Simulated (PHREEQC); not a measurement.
Part of a PHREEQC output (ion-association model, wateq4f.dat) (species under 1e-09 mol/kgw left out):

```
Initial solution 1.

-----------------------------Solution composition------------------------------

	Elements           Molality       Moles

	Na                1.360e-02   1.360e-02
	S(6)              6.800e-03   6.800e-03

----------------------------Description of solution----------------------------

                                       pH  =   6.990      Charge balance
                                       pe  =   4.000
                        Activity of water  =   1.000
                 Ionic strength (mol/kgw)  =   1.988e-02
                       Mass of water (kg)  =   1.000e+00
                 Total alkalinity (eq/kg)  =   4.369e-17
                       Temperature (°C)  =  30.00
                  Electrical balance (eq)  =   3.405e-11
 Percent error, 100*(Cat-|An|)/(Cat+|An|)  =   0.00
                               Iterations  =   3
                                  Total H  = 1.110124e+02
                                  Total O  = 5.553342e+01

----------------------------Distribution of species----------------------------

                                               Log       Log       Log    mole V
   Species          Molality    Activity  Molality  Activity     Gamma  cm³/mol

   OH-             1.634e-07   1.415e-07    -6.787    -6.849    -0.062     (0)
   H+              1.150e-07   1.022e-07    -6.939    -6.990    -0.051      0.00
   H2O             5.551e+01   9.997e-01     1.744    -0.000     0.000     18.09
Na            1.360e-02
   Na+             1.334e-02   1.163e-02    -1.875    -1.935    -0.060     (0)
   NaSO4-          2.607e-04   2.281e-04    -3.584    -3.642    -0.058     (0)
S(6)          6.800e-03
   SO4-2           6.539e-03   3.795e-03    -2.184    -2.421    -0.236     (0)
   NaSO4-          2.607e-04   2.281e-04    -3.584    -3.642    -0.058     (0)
   HSO4-           4.840e-08   4.216e-08    -7.315    -7.375    -0.060     (0)

------------------------------Saturation indices-------------------------------

  Phase               SI** log IAP   log K(303 K,   1 atm)

  H2(g)           -21.98    -25.15   -3.17  H2
  H2O(g)           -1.38     -0.00    1.38  H2O
  Mirabilite       -5.41     -6.29   -0.88  Na2SO4:10H2O
  O2(g)           -37.56    -40.49   -2.93  O2
  Thenardite       -6.10     -6.29   -0.19  Na2SO4

**For a gas, SI = log10(fugacity). Fugacity = pressure * phi / 1 atm.
  For ideal gases, phi = 1.
```

Problem. What share of the S does its main species hold, and what mean charge does dissolved S carry?

Solution. SO4-2 holds 96 % of the S; over all its species the charge per S is -1.96.

No solid was allowed to form. Rows of some solids may be left out of the saturation table. The pe isn't typed and stays at its default of 4, so the indices of metals, sulfur and redox gases mean little.
